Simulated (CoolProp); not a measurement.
A single-stage vapour-compression cycle with R1123: evaporating at 224.15 K (dew point), condensing at 287.15 K (bubble point), superheat 0 K, subcooling 2 K, compressor efficiency 0.6, no pressure losses. Each further row changes one setting.

Model: reference Helmholtz-energy equation of state, Akasaka 2020, in CoolProp.

| case | cooling COP | pressure ratio | discharge temperature (K) | refrigerating effect (kJ/kg) | volumetric capacity (kJ/m³) |
|---|---|---|---|---|---|
| as stated | 1.51 | 8.75 | 343.0 | 131 | 1110 |
| evaporating temperature 229.15 K | ___ | 7.02 | 336.7 | 133 | ___ |
| condensing temperature 282.15 K | ___ | ___ | 335.3 | 138 | 1180 |
| subcooling 7 K | 1.60 | 8.75 | 343.0 | 138 | 1180 |
| superheat 10 K | 1.51 | 8.75 | 355.0 | 138 | 1120 |
| compressor efficiency 0.5 | ___ | 8.75 | 359.9 | 131 | 1110 |

### Question
What belongs in the gaps?

### Answer

- evaporating temperature 229.15 K, cooling COP: 1.72
- evaporating temperature 229.15 K, volumetric capacity (kJ/m³): 1400
- condensing temperature 282.15 K, cooling COP: 1.71
- condensing temperature 282.15 K, pressure ratio: 7.65
- compressor efficiency 0.5, cooling COP: 1.26
